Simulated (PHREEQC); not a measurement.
Part of a PHREEQC output (ion-association model, phreeqc.dat) (species under 1e-09 mol/kgw left out):

```
Initial solution 1.

-----------------------------Solution composition------------------------------

	Elements           Molality       Moles

	F                 1.500e-01   1.500e-01
	Na                1.572e-01   1.572e-01
	S(6)              7.200e-03   7.200e-03

----------------------------Description of solution----------------------------

                                       pH  =   4.947      Charge balance
                                       pe  =   4.000
    Specific Conductance (µS/cm,  80°C)  = 30883
                        Density (g/cm³)  =   0.97866
                               Volume (L)  =   1.02912
                        Activity of water  =   0.995
                 Ionic strength (mol/kgw)  =   1.554e-01
                       Mass of water (kg)  =   1.000e+00
                 Total alkalinity (eq/kg)  =  -7.200e-03
                       Temperature (°C)  =  80.00
                  Electrical balance (eq)  =  -1.411e-11
 Percent error, 100*(Cat-|An|)/(Cat+|An|)  =  -0.00
                               Iterations  =   4
                                  Total H  = 1.110196e+02
                                  Total O  = 5.553502e+01

----------------------------Distribution of species----------------------------

                                               Log       Log       Log    mole V
   Species          Molality    Activity  Molality  Activity     Gamma  cm³/mol

   H+              1.429e-05   1.129e-05    -4.845    -4.947    -0.102      0.00
   OH-             3.235e-08   2.272e-08    -7.490    -7.644    -0.154     -3.91
   H2O             5.551e+01   9.948e-01     1.744    -0.002     0.000     18.54
F             1.500e-01
   F-              1.344e-01   9.440e-02    -0.871    -1.025    -0.154     -2.10
   NaF             5.780e-03   5.991e-03    -2.238    -2.223     0.016      8.44
   HF              4.565e-03   4.731e-03    -2.341    -2.325     0.016     13.90
   HF2-            2.611e-03   1.914e-03    -2.583    -2.718    -0.135     22.85
Na            1.572e-01
   Na+             1.498e-01   1.103e-01    -0.824    -0.958    -0.133      0.53
   NaF             5.780e-03   5.991e-03    -2.238    -2.223     0.016      8.44
   NaSO4-          1.594e-03   1.179e-03    -2.797    -2.928    -0.131     13.01
S(6)          7.200e-03
   SO4-2           5.596e-03   1.589e-03    -2.252    -2.799    -0.547     17.29
   NaSO4-          1.594e-03   1.179e-03    -2.797    -2.928    -0.131     13.01
   HSO4-           9.751e-06   7.148e-06    -5.011    -5.146    -0.135     41.82

------------------------------Saturation indices-------------------------------

  Phase               SI** log IAP   log K(353 K,   1 atm)

  H2(g)           -18.12    -21.25   -3.13  H2
  H2O(g)           -0.34     -0.00    0.33  H2O
  O2(g)           -31.80    -34.91   -3.11  O2

**For a gas, SI = log10(fugacity). Fugacity = pressure * phi / 1 atm.
  For ideal gases, phi = 1.
```

Q: What share of the S does its main species hold, and what mean charge does dissolved S carry?

A: SO4-2 holds 78 % of the S; over all its species the charge per S is -1.78.

No solid was allowed to form. At this temperature some constants are extrapolated from 25 °C, and those without enthalpy data are left unchanged. Rows of some solids may be left out of the saturation table. The pe isn't typed and stays at its default of 4, so the indices of metals, sulfur and redox gases mean little. Solids whose constants lack an enthalpy keep their 25 °C log K in the table.
